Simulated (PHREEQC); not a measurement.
H3PO4 is added in steps, without added water, to 1 kg of water holding 0.0046 mol KH2PO4, 0.015 mol NaOH and 0.00018 mol KCl, at 72 °C. O2 is buffered at 0.21 atm. CO2 is held at log p = -1 (atm). The run lets Halite, Sylvite precipitate or redissolve, and no other solid.

Base run: PHREEQC, ion-association model, phreeqc.dat. Each further column changes one thing. The table gives pH.

```json
[
 {"H3PO4 added (mol)": "0", "base": "7.18", "KH2PO4 from 0.0046 to 0.046 mol/kgw": "6.37", "0.00044 mol/kgw TMAH added": "7.19", "no solid may form": "7.18"},
 {"H3PO4 added (mol)": "0.001969", "base": "7.06", "KH2PO4 from 0.0046 to 0.046 mol/kgw": "6.27", "0.00044 mol/kgw TMAH added": "7.08", "no solid may form": "7.06"},
 {"H3PO4 added (mol)": "0.003938", "base": "6.92", "KH2PO4 from 0.0046 to 0.046 mol/kgw": "6.17", "0.00044 mol/kgw TMAH added": "6.94", "no solid may form": "6.92"},
 {"H3PO4 added (mol)": "0.005906", "base": "6.76", "KH2PO4 from 0.0046 to 0.046 mol/kgw": "6.05", "0.00044 mol/kgw TMAH added": "6.79", "no solid may form": "6.76"},
 {"H3PO4 added (mol)": "0.007875", "base": "6.58", "KH2PO4 from 0.0046 to 0.046 mol/kgw": "5.92", "0.00044 mol/kgw TMAH added": "6.61", "no solid may form": "6.58"},
 {"H3PO4 added (mol)": "0.009844", "base": "6.37", "KH2PO4 from 0.0046 to 0.046 mol/kgw": "5.75", "0.00044 mol/kgw TMAH added": "6.41", "no solid may form": "6.37"},
 {"H3PO4 added (mol)": "0.01116", "base": "6.20", "KH2PO4 from 0.0046 to 0.046 mol/kgw": "5.61", "0.00044 mol/kgw TMAH added": "6.25", "no solid may form": "6.20"},
 {"H3PO4 added (mol)": "0.01312", "base": "5.82", "KH2PO4 from 0.0046 to 0.046 mol/kgw": "5.28", "0.00044 mol/kgw TMAH added": "5.92", "no solid may form": "5.82"},
 {"H3PO4 added (mol)": "0.01509", "base": "4.45", "KH2PO4 from 0.0046 to 0.046 mol/kgw": "4.48", "0.00044 mol/kgw TMAH added": "5.08", "no solid may form": "4.45"},
 {"H3PO4 added (mol)": "0.01706", "base": "3.40", "KH2PO4 from 0.0046 to 0.046 mol/kgw": "3.78", "0.00044 mol/kgw TMAH added": "3.51", "no solid may form": "3.40"},
 {"H3PO4 added (mol)": "0.01903", "base": "3.12", "KH2PO4 from 0.0046 to 0.046 mol/kgw": "3.50", "0.00044 mol/kgw TMAH added": "3.18", "no solid may form": "3.12"},
 {"H3PO4 added (mol)": "0.021", "base": "2.96", "KH2PO4 from 0.0046 to 0.046 mol/kgw": "3.33", "0.00044 mol/kgw TMAH added": "2.99", "no solid may form": "2.96"}
]
```

At this temperature some constants are extrapolated from 25 °C, and those without enthalpy data are left unchanged. (CH3)4N+ isn't in the database: it is added as a free cation with an ion size of 4 Å.
